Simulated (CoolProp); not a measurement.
A simple Rankine cycle with diethyl ether: condensing at 291.15 K, boiler at 0.208 MPa, turbine inlet 479.6 K, turbine efficiency 0.65, pump efficiency 0.8, no recuperator. Each further row changes one setting.

Model: reference Helmholtz-energy equation of state, Thol 2014, in CoolProp.

```json
[
 {"case": "as stated", "thermal efficiency (%)": "6.1", "net work (kJ/kg)": "?", "heat in (kJ/kg)": "732", "turbine exit temperature (K)": "457.7", "volume ratio over the turbine": "3.70"},
 {"case": "turbine inlet 499.6 K", "thermal efficiency (%)": "6.0", "net work (kJ/kg)": "46.6", "heat in (kJ/kg)": "776", "turbine exit temperature (K)": "?", "volume ratio over the turbine": "3.70"},
 {"case": "condensing temperature 283.15 K", "thermal efficiency (%)": "?", "net work (kJ/kg)": "?", "heat in (kJ/kg)": "750", "turbine exit temperature (K)": "452.5", "volume ratio over the turbine": "?"},
 {"case": "boiler pressure 0.146 MPa", "thermal efficiency (%)": "4.5", "net work (kJ/kg)": "?", "heat in (kJ/kg)": "733", "turbine exit temperature (K)": "463.5", "volume ratio over the turbine": "2.62"},
 {"case": "turbine efficiency 0.55", "thermal efficiency (%)": "?", "net work (kJ/kg)": "37.7", "heat in (kJ/kg)": "732", "turbine exit temperature (K)": "460.9", "volume ratio over the turbine": "3.73"}
]
```

Task: Fill in the missing entries.

Result: 
- as stated, net work (kJ/kg): 44.6
- turbine inlet 499.6 K, turbine exit temperature (K): 477.5
- condensing temperature 283.15 K, thermal efficiency (%): 7.4
- condensing temperature 283.15 K, net work (kJ/kg): 55.3
- condensing temperature 283.15 K, volume ratio over the turbine: 5.12
- boiler pressure 0.146 MPa, net work (kJ/kg): 33.3
- turbine efficiency 0.55, thermal efficiency (%): 5.1
